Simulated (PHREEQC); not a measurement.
Predominance of As at 25 °C: total As 0.0006 mol/kgw, F 0.0028, in an inert sodium salt; pH is set by adding NaOH or an inert acid, and the ionic strength runs from 0.11 to 0.26 mol/kgw over the map. No CO2 enters from the air. The second axis is pe, inside the stability field of water, with full redox equilibrium. The run lets Arsenolite, As_native precipitate or redissolve, and no other solid.  Each point names the form that holds most of the As.

The numbers come from PHREEQC with the ion-association model, wateq4f.dat.

Q: Which form predominates at each of these points? (1) pH 2, pe 5 (Eh 0.30 V); (2) pH 7, pe -5.5 (Eh -0.33 V); (3) pH 13, pe -7 (Eh -0.41 V).

A: (1) H3AsO3 (aq); (2) As_native (solid); (3) AsO4-3.

Phases and species missing from the database can't appear, and slow reactions may keep a real system off this map.
